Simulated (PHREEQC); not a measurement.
PHREEQC input (ion-association model, phreeqc.dat):

```
SOLUTION 1
  temp 14
  pressure 100
  units mol/kgw
  pH 7 charge
  S(6) 0.00325
  N(5) 0.0045
  Al 0.0015
  Cu(2) 0.00025
END
```

Output (species under 1e-08 mol/kgw left out):

```
Initial solution 1.

-----------------------------Solution composition------------------------------

	Elements           Molality       Moles

	Al                1.500e-03   1.500e-03
	Cu(2)             2.500e-04   2.500e-04
	N(5)              4.500e-03   4.500e-03
	S(6)              3.250e-03   3.250e-03

----------------------------Description of solution----------------------------

                                       pH  =   2.299      Charge balance
                                       pe  =   4.000
    Specific Conductance (µS/cm,  14°C)  = 1899
                        Density (g/cm³)  =   1.00441
                               Volume (L)  =   0.99626
                        Activity of water  =   1.000
                 Ionic strength (mol/kgw)  =   1.263e-02
                       Mass of water (kg)  =   1.000e+00
                 Total alkalinity (eq/kg)  =  -6.000e-03
                       Temperature (°C)  =  14.00
                           Pressure (atm)  = 100.00
                  Electrical balance (eq)  =   4.978e-12
 Percent error, 100*(Cat-|An|)/(Cat+|An|)  =   0.00
                               Iterations  =  10
                                  Total H  = 1.110184e+02
                                  Total O  = 5.553272e+01

----------------------------Distribution of species----------------------------

                                               Log       Log       Log    mole V
   Species          Molality    Activity  Molality  Activity     Gamma  cm³/mol

   H+              5.536e-03   5.025e-03    -2.257    -2.299    -0.042      0.00
   H2O             5.551e+01   9.998e-01     1.744    -0.000     0.000     17.95
Al            1.500e-03
   AlSO4+          8.442e-04   7.557e-04    -3.074    -3.122    -0.048     (0)
   Al+3            6.231e-04   2.603e-04    -3.205    -3.584    -0.379    -39.72
   Al(SO4)2-       3.184e-05   2.850e-05    -4.497    -4.545    -0.048     (0)
   AlHSO4+2        4.854e-07   3.106e-07    -6.314    -6.508    -0.194     (0)
   AlOH+2          3.874e-07   2.518e-07    -6.412    -6.599    -0.187    -26.14
Cu(2)         2.500e-04
   Cu+2            2.207e-04   1.446e-04    -3.656    -3.840    -0.184    -25.39
   CuSO4           2.930e-05   2.939e-05    -4.533    -4.532     0.001     11.47
N(5)          4.500e-03
   NO3-            4.500e-03   4.006e-03    -2.347    -2.397    -0.050     28.23
S(6)          3.250e-03
   SO4-2           1.849e-03   1.194e-03    -2.733    -2.923    -0.190     12.38
   AlSO4+          8.442e-04   7.557e-04    -3.074    -3.122    -0.048     (0)
   HSO4-           4.635e-04   4.145e-04    -3.334    -3.382    -0.048     39.25
   Al(SO4)2-       3.184e-05   2.850e-05    -4.497    -4.545    -0.048     (0)
   CuSO4           2.930e-05   2.939e-05    -4.533    -4.532     0.001     11.47
   AlHSO4+2        4.854e-07   3.106e-07    -6.314    -6.508    -0.194     (0)

------------------------------Saturation indices-------------------------------

  Phase               SI** log IAP   log K(287 K, 100 atm)

  Al(OH)3(a)       -8.21      3.31   11.52  Al(OH)3
  Gibbsite         -5.47      3.31    8.78  Al(OH)3
  H2(g)           -12.63    -15.75   -3.12  H2
  H2O(g)           -1.76     -0.00    1.76  H2O
  O2(g)           -61.80    -64.66   -2.86  O2

**For a gas, SI = log10(fugacity). Fugacity = pressure * phi / 1 atm.
  For ideal gases, phi = 1.
```

Precipitation was switched off in this run. Under pressure, the constants of complexes without a molar volume in the database are unreliable. At this temperature some constants are extrapolated from 25 °C, and those without enthalpy data are left unchanged. Rows of some solids may be left out of the saturation table. The pe isn't typed and stays at its default of 4, so the indices of metals, sulfur and redox gases mean little. The printed conductance leaves out ions that have no diffusion coefficient in the database. Solids whose constants lack an enthalpy keep their 25 °C log K in the table. Solids without a molar volume get a wrong pressure term in the table.
